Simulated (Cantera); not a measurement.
A Cantera script and its output.

```python
import numpy as np
import cantera as ct

gas = ct.Solution("gri30.yaml")
gas.TP = 300, 65000
flame = ct.CounterflowDiffusionFlame(gas, width=0.02)
flame.fuel_inlet.X, flame.fuel_inlet.T = {'C2H4': 1}, 575
flame.oxidizer_inlet.X, flame.oxidizer_inlet.T = {'O2': 0.21, 'N2': 0.79}, 300
flame.set_refine_criteria(ratio=3, slope=0.12, curve=0.24, prune=0.03)
show = ['OH', 'H', 'NO', 'CO', 'C2H2']

rows = []
print(f"{'mdot':>8s}{'a_max':>10s}{'a_mean':>10s}{'Tmax/K':>9s}" + "".join(f"{s:>11s}" for s in show) + "   (peak mole fractions)")
for i, mdot in enumerate([0.16, 0.2, 0.26, 0.32, 0.4, 0.51, 0.63, 0.8, 1, 1.3]):  # kg/m2/s on the oxidiser side
    flame.oxidizer_inlet.mdot, flame.fuel_inlet.mdot = mdot, 0.68 * mdot
    flame.solve(loglevel=0, auto=(i == 0))
    if flame.T.max() < max(575, 300) + 100:
        print(f"{mdot:8.3g}  no burning solution found from the previous one")
        break
    dT = np.abs(np.gradient(flame.T, flame.grid))
    rows.append([flame.strain_rate("max"), flame.strain_rate("mean"), flame.T.max(),
                 *(flame.X[gas.species_index(s)].max() for s in show), max(dT[0], dT[-1]) / dT.max()])
    print(f"{mdot:8.3g}{rows[-1][0]:10.1f}{rows[-1][1]:10.1f}{rows[-1][2]:9.1f}" + "".join(f"{x:11.3e}" for x in rows[-1][3:-1]))
```

Result:

```
    mdot     a_max    a_mean   Tmax/K         OH          H         NO         CO       C2H2   (peak mole fractions)
    0.16     168.3      24.9   2124.7  8.083e-03  5.922e-03  3.493e-04  9.396e-02  8.786e-02
     0.2     203.6      31.1   2114.9  8.054e-03  6.145e-03  3.393e-04  9.324e-02  8.732e-02
    0.26     255.5      40.5   2103.4  8.002e-03  6.408e-03  3.259e-04  9.234e-02  8.686e-02
    0.32     306.4      49.8   2093.0  7.926e-03  6.606e-03  3.135e-04  9.166e-02  8.636e-02
     0.4     372.7      62.3   2081.5  7.831e-03  6.813e-03  2.987e-04  9.097e-02  8.588e-02
    0.51     462.1      79.4   2068.7  7.721e-03  7.041e-03  2.809e-04  9.027e-02  8.507e-02
    0.63     557.8      98.1   2057.4  7.616e-03  7.236e-03  2.641e-04  8.977e-02  8.437e-02
     0.8     689.8     124.5   2043.9  7.478e-03  7.444e-03  2.437e-04  8.941e-02  8.339e-02
       1     840.8     155.6   2028.3  7.284e-03  7.602e-03  2.221e-04  8.922e-02  8.211e-02
     1.3    1060.3     202.3   2008.7  7.024e-03  7.749e-03  1.952e-04  8.939e-02  8.044e-02
```

Model: GRI-Mech 3.0 (53 species, 325 reactions), integrated in Cantera. GRI-Mech 3.0 was tuned for natural gas; its chemistry of ethylene as a main component is partial and can be far from experiment. GRI-Mech 3.0 has no aromatics or soot, which form on the fuel side of real flames. The maximum strain rate includes the flame's own expansion and is several times the mean.
